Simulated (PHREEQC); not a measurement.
Consider water at 60 °C with 0.0035 mol Fe2(SO4)3 per kg of water. Closed to the air; pH follows from the charge balance.

The numbers come from PHREEQC with the ion-association model, wateq4f.dat.

### Question
Give the saturation index SI = log(IAP/K) of Goethite (FeOOH), Hematite (Fe2O3), before anything precipitates. Which could form?

### Answer
Goethite +5.98; Hematite +14.12. Supersaturated: Goethite, Hematite. (pH 2.72.)

At this temperature some constants are extrapolated from 25 °C, and those without enthalpy data are left unchanged.
